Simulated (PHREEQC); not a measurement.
Part of a PHREEQC output (ion-association model, phreeqc.dat) (species under 1e-09 mol/kgw left out):

```
Initial solution 1.

-----------------------------Solution composition------------------------------

	Elements           Molality       Moles

	F                 7.700e-02   7.700e-02
	Na                3.100e-02   3.100e-02
	P                 2.400e-04   2.400e-04
	Si                6.500e-05   6.500e-05

----------------------------Description of solution----------------------------

                                       pH  =   2.929      Charge balance
                                       pe  =   4.000
    Specific Conductance (µS/cm,  25°C)  = 3128
                        Density (g/cm³)  =   0.99874
                               Volume (L)  =   1.00351
                        Activity of water  =   0.998
                 Ionic strength (mol/kgw)  =   3.207e-02
                       Mass of water (kg)  =   1.000e+00
                 Total alkalinity (eq/kg)  =  -4.624e-02
                       Temperature (°C)  =  25.00
                  Electrical balance (eq)  =   8.186e-18
 Percent error, 100*(Cat-|An|)/(Cat+|An|)  =   0.00
                               Iterations  =  14
                                  Total H  = 1.110589e+02
                                  Total O  = 5.550718e+01

----------------------------Distribution of species----------------------------

                                               Log       Log       Log    mole V
   Species          Molality    Activity  Molality  Activity     Gamma  cm³/mol

   H+              1.350e-03   1.177e-03    -2.870    -2.929    -0.060      0.00
   H2O             5.551e+01   9.982e-01     1.744    -0.001     0.000     18.07
F             7.700e-02
   HF              4.035e-02   4.065e-02    -1.394    -1.391     0.003     12.50
   F-              2.742e-02   2.303e-02    -1.562    -1.638    -0.076     -1.18
   HF2-            4.246e-03   3.593e-03    -2.372    -2.445    -0.073     22.20
   NaF             3.425e-04   3.450e-04    -3.465    -3.462     0.003      7.26
   SiF6-2          6.500e-05   3.393e-05    -4.187    -4.469    -0.282     43.13
Na            3.100e-02
   Na+             3.066e-02   2.603e-02    -1.513    -1.584    -0.071     -1.27
   NaF             3.425e-04   3.450e-04    -3.465    -3.462     0.003      7.26
P             2.400e-04
   H2PO4-          2.093e-04   1.784e-04    -3.679    -3.749    -0.069     33.38
   H3PO4           3.069e-05   3.091e-05    -4.513    -4.510     0.003     47.41
   HPO4-2          1.803e-08   9.413e-09    -7.744    -8.026    -0.282      7.27
Si            6.500e-05
   SiF6-2          6.500e-05   3.393e-05    -4.187    -4.469    -0.282     43.13

------------------------------Saturation indices-------------------------------

  Phase               SI** log IAP   log K(298 K,   1 atm)

  Chalcedony       -9.56    -13.11   -3.55  SiO2
  H2(g)           -13.91    -17.01   -3.10  H2
  H2O(g)           -1.50     -0.00    1.50  H2O
  O2(g)           -55.47    -58.36   -2.89  O2
  Quartz           -9.13    -13.11   -3.98  SiO2
  SiO2(a)         -10.40    -13.11   -2.71  SiO2

**For a gas, SI = log10(fugacity). Fugacity = pressure * phi / 1 atm.
  For ideal gases, phi = 1.
```

**Question.** What share of the P does its main species hold, and what mean charge does dissolved P carry?

**Answer.** H2PO4- holds 87 % of the P; over all its species the charge per P is -0.87.

No solid was allowed to form. Species that the database lacks are ignored. SiF6-2 is the database's only silicon fluoride. Rows of some solids may be left out of the saturation table. The pe isn't typed and stays at its default of 4, so the indices of metals, sulfur and redox gases mean little. The printed conductance leaves out ions that have no diffusion coefficient in the database.
